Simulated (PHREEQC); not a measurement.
PHREEQC input (ion-association model, phreeqc.dat):

```
SOLUTION 1
  temp 20
  units mmol/kgw
  pH 7 charge
  N(-3) 20
  B 0.075
  C(4) 3.7
  Na 7.4
END
```

Output (species under 1e-12 mol/kgw left out):

```
Initial solution 1.

-----------------------------Solution composition------------------------------

	Elements           Molality       Moles

	B                 7.500e-05   7.500e-05
	C(4)              3.700e-03   3.700e-03
	N(-3)             2.000e-02   2.000e-02
	Na                7.400e-03   7.400e-03

----------------------------Description of solution----------------------------

                                       pH  =  11.058      Charge balance
                                       pe  =   4.000
    Specific Conductance (µS/cm,  20°C)  = 823
                        Density (g/cm³)  =   0.99850
                               Volume (L)  =   1.00226
                        Activity of water  =   0.999
                 Ionic strength (mol/kgw)  =   1.070e-02
                       Mass of water (kg)  =   1.000e+00
                 Total alkalinity (eq/kg)  =   2.740e-02
                       Total CO2 (mol/kg)  =   3.700e-03
                       Temperature (°C)  =  20.00
                  Electrical balance (eq)  =   3.188e-17
 Percent error, 100*(Cat-|An|)/(Cat+|An|)  =   0.00
                               Iterations  =   9
                                  Total H  = 1.110744e+02
                                  Total O  = 5.551841e+01

----------------------------Distribution of species----------------------------

                                               Log       Log       Log    mole V
   Species          Molality    Activity  Molality  Activity     Gamma  cm³/mol

   OH-             8.713e-04   7.824e-04    -3.060    -3.107    -0.047     -4.25
   H+              9.590e-12   8.745e-12   -11.018   -11.058    -0.040      0.00
   H2O             5.551e+01   9.995e-01     1.744    -0.000     0.000     18.05
B             7.500e-05
   H2BO3-          7.389e-05   6.650e-05    -4.131    -4.177    -0.046     (0)
   H3BO3           1.106e-06   1.109e-06    -5.956    -5.955     0.001     38.83
C(4)          3.700e-03
   CO3-2           3.026e-03   2.014e-03    -2.519    -2.696    -0.177     -5.47
   HCO3-           4.630e-04   4.182e-04    -3.334    -3.379    -0.044     24.37
   NaCO3-          2.090e-04   1.881e-04    -3.680    -3.726    -0.046     -1.43
   NaHCO3          1.565e-06   1.569e-06    -5.806    -5.804     0.001      1.80
   CO2             8.794e-09   8.815e-09    -8.056    -8.055     0.001     34.19
N(-3)         2.000e-02
   NH3             1.952e-02   1.957e-02    -1.710    -1.708     0.001     24.19
   NH4+            4.806e-04   4.301e-04    -3.318    -3.366    -0.048     17.85
Na            7.400e-03
   Na+             7.189e-03   6.481e-03    -2.143    -2.188    -0.045     -1.66
   NaCO3-          2.090e-04   1.881e-04    -3.680    -3.726    -0.046     -1.43
   NaHCO3          1.565e-06   1.569e-06    -5.806    -5.804     0.001      1.80

------------------------------Saturation indices-------------------------------

  Phase               SI** log IAP   log K(293 K,   1 atm)

  CO2(g)           -6.65     -8.05   -1.41  CO2
  H2(g)           -30.16    -33.24   -3.09  H2
  H2O(g)           -1.63     -0.00    1.63  H2O
  NH3(g)           -3.61     -1.71    1.90  NH3
  O2(g)           -24.68    -27.53   -2.85  O2

**For a gas, SI = log10(fugacity). Fugacity = pressure * phi / 1 atm.
  For ideal gases, phi = 1.
```

No solid was allowed to form. Rows of some solids may be left out of the saturation table. The pe isn't typed and stays at its default of 4, so the indices of metals, sulfur and redox gases mean little.
